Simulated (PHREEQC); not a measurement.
Part of a PHREEQC output (ion-association model, phreeqc.dat) (species under 1e-09 mol/kgw left out):

```
Initial solution 1.

-----------------------------Solution composition------------------------------

	Elements           Molality       Moles

	B                 1.000e-03   1.000e-03
	Ba                3.700e-04   3.700e-04
	Br                7.400e-04   7.400e-04
	Cu(2)             4.700e-05   4.700e-05
	N(5)              9.400e-05   9.400e-05

----------------------------Description of solution----------------------------

                                       pH  =   5.494      Charge balance
                                       pe  =   4.000
    Specific Conductance (µS/cm,  88°C)  = 306
                        Density (g/cm³)  =   0.96676
                               Volume (L)  =   1.03457
                        Activity of water  =   1.000
                 Ionic strength (mol/kgw)  =   1.250e-03
                       Mass of water (kg)  =   1.000e+00
                 Total alkalinity (eq/kg)  =   1.599e-14
                       Temperature (°C)  =  88.00
                  Electrical balance (eq)  =   2.647e-14
 Percent error, 100*(Cat-|An|)/(Cat+|An|)  =   0.00
                               Iterations  =  10
                                  Total H  = 1.110154e+02
                                  Total O  = 5.550950e+01

----------------------------Distribution of species----------------------------

                                               Log       Log       Log    mole V
   Species          Molality    Activity  Molality  Activity     Gamma  cm³/mol

   H+              3.343e-06   3.203e-06    -5.476    -5.494    -0.019      0.00
   OH-             1.186e-07   1.133e-07    -6.926    -6.946    -0.020     -5.08
   H2O             5.551e+01   1.000e+00     1.744    -0.000     0.000     18.64
B             1.000e-03
   H3BO3           9.995e-04   9.998e-04    -3.000    -3.000     0.000     41.98
   H2BO3-          4.855e-07   4.641e-07    -6.314    -6.333    -0.020     (0)
Ba            3.700e-04
   Ba+2            3.700e-04   3.089e-04    -3.432    -3.510    -0.078    -11.35
Br            7.400e-04
   Br-             7.400e-04   7.069e-04    -3.131    -3.151    -0.020     24.42
Cu(2)         4.700e-05
   Cu+2            4.434e-05   3.715e-05    -4.353    -4.430    -0.077    -28.79
   Cu2(OH)2+2      1.233e-06   1.029e-06    -5.909    -5.988    -0.079     (0)
   CuOH+           1.213e-07   1.160e-07    -6.916    -6.936    -0.020     (0)
   Cu(OH)2         7.562e-08   7.564e-08    -7.121    -7.121     0.000     (0)
N(5)          9.400e-05
   NO3-            9.400e-05   8.980e-05    -4.027    -4.047    -0.020     32.24

------------------------------Saturation indices-------------------------------

  Phase               SI** log IAP   log K(361 K,   1 atm)

  H2(g)           -19.24    -22.36   -3.12  H2
  H2O(g)           -0.20     -0.00    0.20  H2O
  O2(g)           -27.76    -30.87   -3.11  O2

**For a gas, SI = log10(fugacity). Fugacity = pressure * phi / 1 atm.
  For ideal gases, phi = 1.
```

Task: What share of the Cu does its main species hold, and what mean charge does dissolved Cu carry?

Result: Cu+2 holds 94 % of the Cu; over all its species the charge per Cu is 1.94.

Precipitation was switched off in this run. Species that the database lacks are ignored. Constants without temperature data keep their 25 °C values here. Rows of some solids may be left out of the saturation table. The pe isn't typed and stays at its default of 4, so the indices of metals, sulfur and redox gases mean little. Solids whose constants lack an enthalpy keep their 25 °C log K in the table.
